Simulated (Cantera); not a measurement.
Feed: 1 mol C₂H₅OH, 0.05 mol NH₃, 3 mol N₂, 0.14 mol H₂O, held at 1627 °C and 75.0 Torr.

Method: chemical equilibrium by Gibbs-energy minimisation in Cantera with the NASA 1993 tables (ideal gas, pure condensed phases). Candidate condensed phases: C, C₆H₆, C₇H₈, C₈H₁₈, H₂O; 136 gas species. The numbers say what is thermodynamically allowed, not how fast it happens.

Base state: H₂ 0.432, N₂ 0.407, CO 0.154, HCN 0.00409, H 0.00165, HNC 0.000192, C₂H₂ (acetylene) 0.000165, CH₄ 1.05e-5 (mole fractions); condensed: C(graphite).

**Question.** What changes in the equilibrium state with this change: H₂O from 0.14 to 3.4 mol?

**Answer.** 
```tsv
species	before	after
H₂	0.432	0.372
N₂	0.407	0.263
H₂O	1.19e-6	0.190
CO₂	1.01e-7	0.0188
CO	0.154	0.155
HCN	0.00409	1.65e-8
HNC	0.000192	<1e-9
C(graphite), mol	0.826	0
```

**Question.** What changes in the equilibrium state with this change: H₂O from 0.14 to 4.9 mol?

**Answer.** 
```csv
species,before,after
H₂,0.432,0.337
H₂O,1.19e-6,0.275
N₂,0.407,0.233
CO₂,1.01e-7,0.0249
CO,0.154,0.129
HCN,0.00409,7.70e-9
HNC,0.000192,<1e-9
"C(graphite), mol",0.826,0
```

**Question.** What changes in the equilibrium state with this change: C₂H₅OH replaced by acetone?

**Answer.** 
```csv
species,before,after
H₂,0.432,0.432
N₂,0.407,0.407
CO,0.154,0.154
HNC,0.000192,0.000192
HCN,0.00409,0.00409
C₂H₂ (acetylene),0.000165,0.000165
CH₄,1.05e-5,1.05e-5
"C(graphite), mol",0.826,1.83
```
The feed counts by its element totals alone.
